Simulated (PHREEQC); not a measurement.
Arsenic or selenium liquor

Dissolve 0.0004 mol/kgw NaAsO2 and 0.025 mol/kgw NaHCO3 at 66 °C. Closed to the air; pH follows from the charge balance.

Model: ion-association model, wateq4f.dat, run in PHREEQC.

Each row changes one thing in this solution. No solid was allowed to form.

```tsv
case	pH	ionic strength (mol/kgw)
as made	8.00	0.0250
NaAsO2 left out	7.88	0.0247
NaAsO2 from 0.0004 to 0.00044 mol/kgw	8.01	0.0251
NaHCO3 replaced by NaF at the same molality	8.89	0.0251
temperature from 66 to 20 °C	8.44	0.0255
```

Constants without temperature data keep their 25 °C values here.
